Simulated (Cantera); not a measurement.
# Reactions in the system Cl-N-Ti

Source: NASA polynomial tables (part measured, part estimated), evaluated in Cantera. Values are per mole of reaction as written; species without (g) are pure solids or liquids, kept so even where they would boil at 1 bar. TiN: taken at fixed stoichiometry.

Cl(g) + TiCl2 → TiCl3(g)

| T (K) | ΔH° (kJ) | ΔS° (J/K) | ΔG° (kJ) | log10 K |
|---|---|---|---|---|
| 300 | -145.2 | 64.2 | -164.4 | 28.63 |
| 473 | -148.2 | 56.2 | -174.8 | 19.30 |
| 483 | -148.4 | 55.8 | -175.4 | 18.96 |
| 493 | -148.6 | 55.5 | -175.9 | 18.64 |
| 503 | -148.7 | 55.1 | -176.5 | 18.33 |
| 513 | -148.9 | 54.8 | -177.0 | 18.02 |
| 523 | -149.1 | 54.4 | -177.6 | 17.73 |
| 533 | -149.3 | 54.1 | -178.1 | 17.45 |
| 543 | -149.4 | 53.8 | -178.6 | 17.18 |

TiCl4 → TiCl2 + Cl2(g)

```
T (K)  ΔH° (kJ)  ΔS° (J/K)  ΔG° (kJ)  log10 K
-----  --------  ---------  --------  -------
300       288.6       57.7     271.3   -47.24
473       282.1       40.3     263.0   -29.04
483       281.7       39.6     262.6   -28.39
493       281.3       38.9     262.2   -27.78
503       281.0       38.2     261.8   -27.19
513       280.7       37.5     261.4   -26.62
523       280.3       36.9     261.0   -26.07
533       280.0       36.2     260.7   -25.55
543       279.6       35.6     260.3   -25.04
```

TiCl3(g) → 3 Cl(g) + Ti

```
T (K)  ΔH° (kJ)  ΔS° (J/K)  ΔG° (kJ)  log10 K
-----  --------  ---------  --------  -------
300       903.3      209.5     840.4  -146.32
473       906.0      216.7     803.5   -88.73
483       906.1      217.0     801.3   -86.65
493       906.3      217.3     799.1   -84.67
503       906.4      217.6     796.9   -82.76
513       906.5      217.9     794.8   -80.92
523       906.7      218.1     792.6   -79.16
533       906.8      218.4     790.4   -77.46
543       906.9      218.7     788.2   -75.82
```

6 Cl(g) + 2 TiN → 2 TiCl3 + N2(g)

| T (K) | ΔH° (kJ) | ΔS° (J/K) | ΔG° (kJ) | log10 K |
|---|---|---|---|---|
| 300 | -1496.0 | -580.4 | -1321.8 | 230.15 |
| 473 | -1494.7 | -576.7 | -1221.9 | 134.94 |
| 483 | -1494.7 | -576.7 | -1216.1 | 131.52 |
| 493 | -1494.7 | -576.7 | -1210.4 | 128.24 |
| 503 | -1494.7 | -576.7 | -1204.6 | 125.09 |
| 513 | -1494.7 | -576.7 | -1198.8 | 122.06 |
| 523 | -1494.7 | -576.7 | -1193.1 | 119.16 |
| 533 | -1494.7 | -576.7 | -1187.3 | 116.35 |
| 543 | -1494.7 | -576.7 | -1181.5 | 113.66 |
